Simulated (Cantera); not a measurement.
Standard-state values (1 bar) from the NASA 1993 polynomials, evaluated with Cantera. Values are per mole of reaction as written; species without (g) are pure solids or liquids, kept so even where they would boil at 1 bar.

Between 873 and 1548 K, where is each reaction favourable under standard conditions?
- H2(g) + 2 Li2O ⇌ H2O2(g) + 4 Li


- H2(g) + 2 Li2O ⇌ H2O2(g) + 4 Li: ΔG° is 924 kJ at 873 K and 816 kJ at 1548 K; it stays positive (K < 1). ΔH° is 1048 kJ and ΔS° 149 J/K at 1548 K.
